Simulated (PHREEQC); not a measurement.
PHREEQC input (ion-association model, wateq4f.dat):

```
SOLUTION 1
  temp 25
  units mmol/kgw
  pH 7 charge
  Cl 17.6
  Zn 8.1
  Na 1.4
  S(6) 1.1
  Mn(2) 1.1
END
```

Output (species under 1e-12 mol/kgw left out):

```
Initial solution 1.

-----------------------------Solution composition------------------------------

	Elements           Molality       Moles

	Cl                1.760e-02   1.760e-02
	Mn(2)             1.100e-03   1.100e-03
	Na                1.400e-03   1.400e-03
	S(6)              1.100e-03   1.100e-03
	Zn                8.100e-03   8.100e-03

----------------------------Description of solution----------------------------

                                       pH  =   5.600      Charge balance
                                       pe  =   4.000
                        Activity of water  =   1.000
                 Ionic strength (mol/kgw)  =   2.801e-02
                       Mass of water (kg)  =   1.000e+00
                 Total alkalinity (eq/kg)  =   6.849e-16
                       Temperature (°C)  =  25.00
                  Electrical balance (eq)  =   1.142e-14
 Percent error, 100*(Cat-|An|)/(Cat+|An|)  =   0.00
                               Iterations  =   6
                                  Total H  = 1.110124e+02
                                  Total O  = 5.551062e+01

----------------------------Distribution of species----------------------------

                                               Log       Log       Log    mole V
   Species          Molality    Activity  Molality  Activity     Gamma  cm³/mol

   H+              2.862e-06   2.509e-06    -5.543    -5.600    -0.057      0.00
   OH-             4.702e-09   3.987e-09    -8.328    -8.399    -0.072     (0)
   H2O             5.551e+01   9.995e-01     1.744    -0.000     0.000     18.07
Cl            1.760e-02
   Cl-             1.736e-02   1.474e-02    -1.760    -1.832    -0.071     (0)
   ZnCl+           1.944e-04   1.655e-04    -3.711    -3.781    -0.070     (0)
   MnCl+           3.966e-05   3.400e-05    -4.402    -4.469    -0.067     (0)
   ZnCl2           2.537e-06   2.553e-06    -5.596    -5.593     0.003     (0)
   ZnOHCl          8.057e-07   8.109e-07    -6.094    -6.091     0.003     (0)
   MnCl2           2.173e-07   2.187e-07    -6.663    -6.660     0.003     (0)
   ZnCl3-          4.960e-08   4.222e-08    -7.305    -7.375    -0.070     (0)
   MnCl3-          1.035e-09   8.875e-10    -8.985    -9.052    -0.067     (0)
   ZnCl4-2         5.777e-10   3.118e-10    -9.238    -9.506    -0.268     (0)
Mn(2)         1.100e-03
   Mn+2            1.023e-03   5.663e-04    -2.990    -3.247    -0.257     (0)
   MnCl+           3.966e-05   3.400e-05    -4.402    -4.469    -0.067     (0)
   MnSO4           3.734e-05   3.758e-05    -4.428    -4.425     0.003     (0)
   MnCl2           2.173e-07   2.187e-07    -6.663    -6.660     0.003     (0)
   MnOH+           6.764e-09   5.798e-09    -8.170    -8.237    -0.067     (0)
   MnCl3-          1.035e-09   8.875e-10    -8.985    -9.052    -0.067     (0)
Na            1.400e-03
   Na+             1.397e-03   1.195e-03    -2.855    -2.923    -0.068     (0)
   NaSO4-          2.601e-06   2.235e-06    -5.585    -5.651    -0.066     (0)
S(6)          1.100e-03
   SO4-2           6.931e-04   3.732e-04    -3.159    -3.428    -0.269     (0)
   ZnSO4           3.626e-04   3.650e-04    -3.441    -3.438     0.003     (0)
   MnSO4           3.734e-05   3.758e-05    -4.428    -4.425     0.003     (0)
   NaSO4-          2.601e-06   2.235e-06    -5.585    -5.651    -0.066     (0)
   Zn(SO4)2-2      2.087e-06   1.107e-06    -5.680    -5.956    -0.275     (0)
   HSO4-           1.066e-07   9.105e-08    -6.972    -7.041    -0.068     (0)
Zn            8.100e-03
   Zn+2            7.535e-03   4.172e-03    -2.123    -2.380    -0.257     (0)
   ZnSO4           3.626e-04   3.650e-04    -3.441    -3.438     0.003     (0)
   ZnCl+           1.944e-04   1.655e-04    -3.711    -3.781    -0.070     (0)
   ZnCl2           2.537e-06   2.553e-06    -5.596    -5.593     0.003     (0)
   ZnOH+           2.135e-06   1.822e-06    -5.671    -5.739    -0.069     (0)
   Zn(SO4)2-2      2.087e-06   1.107e-06    -5.680    -5.956    -0.275     (0)
   ZnOHCl          8.057e-07   8.109e-07    -6.094    -6.091     0.003     (0)
   ZnCl3-          4.960e-08   4.222e-08    -7.305    -7.375    -0.070     (0)
   Zn(OH)2         8.279e-09   8.332e-09    -8.082    -8.079     0.003     (0)
   ZnCl4-2         5.777e-10   3.118e-10    -9.238    -9.506    -0.268     (0)

------------------------------Saturation indices-------------------------------

  Phase               SI** log IAP   log K(298 K,   1 atm)

  Bianchite        -4.04     -5.81   -1.76  ZnSO4:6H2O
  Birnessite      -16.45     27.15   43.60  MnO2
  Goslarite        -3.85     -5.81   -1.96  ZnSO4:7H2O
  H2(g)           -19.20    -22.35   -3.15  H2
  H2O(g)           -1.51     -0.00    1.51  H2O
  Halite           -6.34     -4.75    1.58  NaCl
  Hausmannite     -17.97     43.06   61.03  Mn3O4
  Manganite        -7.79     17.55   25.34  MnOOH
  Mirabilite       -8.16     -9.28   -1.11  Na2SO4:10H2O
  MnCl2:4H2O       -9.62     -6.91    2.71  MnCl2:4H2O
  MnSO4            -9.34     -6.68    2.67  MnSO4
  Nsutite         -15.41     27.15   42.56  MnO2
  O2(g)           -44.79    -47.68   -2.89  O2
  Pyrochroite      -7.25      7.95   15.20  Mn(OH)2
  Pyrolusite      -14.23     27.15   41.38  MnO2
  Thenardite       -9.09     -9.27   -0.18  Na2SO4
  Zincite(c)       -2.32      8.82   11.14  ZnO
  Zincosite        -8.82     -5.81    3.01  ZnSO4
  Zn(OH)2-a        -3.63      8.82   12.45  Zn(OH)2
  Zn(OH)2-b        -2.93      8.82   11.75  Zn(OH)2
  Zn(OH)2-c        -3.38      8.82   12.20  Zn(OH)2
  Zn(OH)2-e        -2.68      8.82   11.50  Zn(OH)2
  Zn(OH)2-g        -2.89      8.82   11.71  Zn(OH)2
  Zn2(OH)2SO4      -4.49      3.01    7.50  Zn2(OH)2SO4
  Zn2(OH)3Cl       -4.99     10.21   15.20  Zn2(OH)3Cl
  Zn3O(SO4)2      -21.81     -2.79   19.02  ZnO:2ZnSO4
  Zn4(OH)6SO4      -7.75     20.65   28.40  Zn4(OH)6SO4
  Zn5(OH)8Cl2      -9.26     29.24   38.50  Zn5(OH)8Cl2
  ZnCl2           -13.07     -6.04    7.03  ZnCl2
  ZnMetal         -36.14    -10.38   25.76  Zn
  ZnO(a)           -2.49      8.82   11.31  ZnO
  ZnSO4:H2O        -5.24     -5.81   -0.57  ZnSO4:H2O

**For a gas, SI = log10(fugacity). Fugacity = pressure * phi / 1 atm.
  For ideal gases, phi = 1.
```

Precipitation was switched off in this run. Rows of some solids may be left out of the saturation table. The pe isn't typed and stays at its default of 4, so the indices of metals, sulfur and redox gases mean little.
